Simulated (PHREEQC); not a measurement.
PHREEQC input (ion-association model, phreeqc.dat):

```
SOLUTION 1
  temp 20
  units mmol/kgw
  pH 7 charge
  Cl 3.9
  Fe(3) 1.3
  S(6) 35
  Mn(2) 35
END
```

Output (species under 1e-12 mol/kgw left out):

```
Initial solution 1.

-----------------------------Solution composition------------------------------

	Elements           Molality       Moles

	Cl                3.900e-03   3.900e-03
	Fe(3)             1.300e-03   1.300e-03
	Mn(2)             3.500e-02   3.500e-02
	S(6)              3.500e-02   3.500e-02

----------------------------Description of solution----------------------------

                                       pH  =   3.546      Charge balance
                                       pe  =   4.000
    Specific Conductance (µS/cm,  20°C)  = 3946
                        Density (g/cm³)  =   1.00341
                               Volume (L)  =   1.00209
                        Activity of water  =   0.999
                 Ionic strength (mol/kgw)  =   9.198e-02
                       Mass of water (kg)  =   1.000e+00
                 Total alkalinity (eq/kg)  =  -2.600e-03
                       Temperature (°C)  =  20.00
                  Electrical balance (eq)  =  -9.602e-13
 Percent error, 100*(Cat-|An|)/(Cat+|An|)  =  -0.00
                               Iterations  =   9
                                  Total H  = 1.110136e+02
                                  Total O  = 5.564682e+01

----------------------------Distribution of species----------------------------

                                               Log       Log       Log    mole V
   Species          Molality    Activity  Molality  Activity     Gamma  cm³/mol

   H+              3.426e-04   2.843e-04    -3.465    -3.546    -0.081      0.00
   OH-             3.125e-11   2.405e-11   -10.505   -10.619    -0.114     -3.99
   H2O             5.551e+01   9.989e-01     1.744    -0.000     0.000     18.05
Cl            3.900e-03
   Cl-             3.758e-03   2.910e-03    -2.425    -2.536    -0.111     18.15
   MnCl+           1.400e-04   1.106e-04    -3.854    -3.956    -0.102     -4.29
   FeCl+2          1.255e-06   4.885e-07    -5.901    -6.311    -0.410     (0)
   MnCl2           1.375e-07   1.404e-07    -6.862    -6.853     0.009     92.48
   FeCl2+          9.445e-09   7.460e-09    -8.025    -8.127    -0.102     (0)
   MnCl3-          1.425e-10   1.125e-10    -9.846    -9.949    -0.102     43.99
   FeCl3           2.125e-12   2.171e-12   -11.673   -11.663     0.009     (0)
Fe(3)         1.300e-03
   FeSO4+          6.741e-04   5.324e-04    -3.171    -3.274    -0.102     (0)
   FeOH+2          2.822e-04   1.098e-04    -3.549    -3.959    -0.410     (0)
   Fe(OH)2+        1.326e-04   1.053e-04    -3.878    -3.977    -0.100     (0)
   Fe(SO4)2-       1.206e-04   9.500e-05    -3.919    -4.022    -0.104     (0)
   Fe+3            3.497e-05   6.532e-06    -4.456    -5.185    -0.729     (0)
   Fe2(OH)2+4      1.830e-05   4.005e-07    -4.738    -6.397    -1.660     (0)
   Fe3(OH)4+5      5.526e-06   1.409e-08    -5.258    -7.851    -2.593     (0)
   FeCl+2          1.255e-06   4.885e-07    -5.901    -6.311    -0.410     (0)
   FeHSO4+2        1.060e-06   4.077e-07    -5.975    -6.390    -0.415     (0)
   Fe(OH)3         3.740e-08   3.820e-08    -7.427    -7.418     0.009     (0)
   FeCl2+          9.445e-09   7.460e-09    -8.025    -8.127    -0.102     (0)
   FeCl3           2.125e-12   2.171e-12   -11.673   -11.663     0.009     (0)
Mn(2)         3.500e-02
   Mn+2            2.260e-02   9.327e-03    -1.646    -2.030    -0.384    -18.34
   MnSO4           1.226e-02   1.252e-02    -1.911    -1.902     0.009     24.92
   MnCl+           1.400e-04   1.106e-04    -3.854    -3.956    -0.102     -4.29
   MnCl2           1.375e-07   1.404e-07    -6.862    -6.853     0.009     92.48
   MnOH+           7.045e-10   5.564e-10    -9.152    -9.255    -0.102     (0)
   MnCl3-          1.425e-10   1.125e-10    -9.846    -9.949    -0.102     43.99
S(6)          3.500e-02
   SO4-2           2.156e-02   8.320e-03    -1.666    -2.080    -0.414     14.78
   MnSO4           1.226e-02   1.252e-02    -1.911    -1.902     0.009     24.92
   FeSO4+          6.741e-04   5.324e-04    -3.171    -3.274    -0.102     (0)
   HSO4-           2.625e-04   2.067e-04    -3.581    -3.685    -0.104     40.15
   Fe(SO4)2-       1.206e-04   9.500e-05    -3.919    -4.022    -0.104     (0)
   FeHSO4+2        1.060e-06   4.077e-07    -5.975    -6.390    -0.415     (0)

------------------------------Saturation indices-------------------------------

  Phase               SI** log IAP   log K(293 K,   1 atm)

  Fe(OH)3(a)        0.56      5.45    4.89  Fe(OH)3
  Goethite          6.27      5.45   -0.82  FeOOH
  H2(g)           -15.13    -18.22   -3.09  H2
  H2O(g)           -1.63     -0.00    1.63  H2O
  Hausmannite     -32.01     30.28   62.29  Mn3O4
  Hematite         14.53     10.91   -3.62  Fe2O3
  Manganite       -12.73     12.61   25.34  MnOOH
  O2(g)           -54.73    -57.58   -2.85  O2
  Pyrochroite     -10.14      5.06   15.20  Mn(OH)2
  Pyrolusite      -22.04     20.15   42.19  MnO2:H2O

**For a gas, SI = log10(fugacity). Fugacity = pressure * phi / 1 atm.
  For ideal gases, phi = 1.
```

Precipitation was switched off in this run. The solution is supersaturated, for example in Fe(OH)3(a), Hematite (slow to form), so a real one may precipitate; this is no full list. Rows of some solids may be left out of the saturation table. The pe isn't typed and stays at its default of 4, so the indices of metals, sulfur and redox gases mean little.
